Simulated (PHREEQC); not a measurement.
PHREEQC input (ion-association model, wateq4f.dat):

```
SOLUTION_SPECIES
  PO4-3 + 3H+ = H3PO4  # constants of phreeqc.dat
    -log_k 21.721
    -delta_h -10.1 kJ
SOLUTION 1
  temp 25
  units mol/kgw
  pH 7 charge
  P 0.0021
  K 0.0021
  F 0.0015
  N(-3) 0.00075
END
```

Output (species under 1e-10 mol/kgw left out):

```
Initial solution 1.

-----------------------------Solution composition------------------------------

	Elements           Molality       Moles

	F                 1.500e-03   1.500e-03
	K                 2.100e-03   2.100e-03
	N(-3)             7.500e-04   7.500e-04
	P                 2.100e-03   2.100e-03

----------------------------Description of solution----------------------------

                                       pH  =   3.586      Charge balance
                                       pe  =   4.000
                        Activity of water  =   1.000
                 Ionic strength (mol/kgw)  =   3.125e-03
                       Mass of water (kg)  =   1.000e+00
                 Total alkalinity (eq/kg)  =  -7.500e-04
                       Temperature (°C)  =  25.00
                  Electrical balance (eq)  =   3.535e-12
 Percent error, 100*(Cat-|An|)/(Cat+|An|)  =   0.00
                               Iterations  =   9
                                  Total H  = 1.110204e+02
                                  Total O  = 5.551462e+01

----------------------------Distribution of species----------------------------

                                               Log       Log       Log    mole V
   Species          Molality    Activity  Molality  Activity     Gamma  cm³/mol

   H+              2.746e-04   2.596e-04    -3.561    -3.586    -0.024      0.00
   H2O             5.551e+01   9.999e-01     1.744    -0.000     0.000     18.07
F             1.500e-03
   F-              1.095e-03   1.030e-03    -2.960    -2.987    -0.027     (0)
   HF              4.006e-04   4.008e-04    -3.397    -3.397     0.000     (0)
   HF2-            1.684e-06   1.584e-06    -5.774    -5.800    -0.027     (0)
   H2F2            4.184e-07   4.187e-07    -6.378    -6.378     0.000     (0)
K             2.100e-03
   K+              2.100e-03   1.975e-03    -2.678    -2.705    -0.027     (0)
   KHPO4-          1.866e-09   1.758e-09    -8.729    -8.755    -0.026     (0)
N(-3)         7.500e-04
   NH4+            7.500e-04   7.056e-04    -3.125    -3.151    -0.027     (0)
   NH3             1.549e-09   1.549e-09    -8.810    -8.810     0.000     (0)
P             2.100e-03
   H2PO4-          2.027e-03   1.909e-03    -2.693    -2.719    -0.026     (0)
   H3PO4           7.290e-05   7.295e-05    -4.137    -4.137     0.000     (0)
   HPO4-2          5.808e-07   4.566e-07    -6.236    -6.340    -0.104     (0)
   KHPO4-          1.866e-09   1.758e-09    -8.729    -8.755    -0.026     (0)

------------------------------Saturation indices-------------------------------

  Phase               SI** log IAP   log K(298 K,   1 atm)

  H2(g)           -15.17    -18.32   -3.15  H2
  H2O(g)           -1.51     -0.00    1.51  H2O
  NH3(g)          -10.58     -8.81    1.77  NH3
  O2(g)           -52.84    -55.74   -2.89  O2

**For a gas, SI = log10(fugacity). Fugacity = pressure * phi / 1 atm.
  For ideal gases, phi = 1.
```

This is a speciation only: nothing precipitates in the calculation. H3PO4, which wateq4f.dat lacks, is added to it with the constant of phreeqc.dat. Rows of some solids may be left out of the saturation table. The pe isn't typed and stays at its default of 4, so the indices of metals, sulfur and redox gases mean little.
